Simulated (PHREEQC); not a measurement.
# Brackish or sea water: an equilibrium model

Synthetic water in mg/L, 36 °C, pH 6.66, pe 10.1: Na 2710; K 590; Ca 328; Mg 299; Cl 5210; S(6) as SO4 1550; Alkalinity as HCO3 1.07; Li 19.6; O(0) (dissolved oxygen) 1.11; Ba 2.75.

Cl is adjusted to close the charge balance.
Valence states are taken as typed.

All values are PHREEQC results (ion-association model, phreeqc.dat), not measurements.

This is a speciation only: nothing precipitates in the calculation.

Question: Predict the ionic strength.

Answer: ionic strength 0.195 mol/kgw.

Question: In which forms is Li present?

Answer: Li+ 99 %, LiSO4- 1.3 % of the Li.

The solution is supersaturated, for example in Barite, so a real one may precipitate; this is no full list. Complexes and solids missing from the database can't appear. At this temperature some constants are extrapolated from 25 °C, and those without enthalpy data are left unchanged.
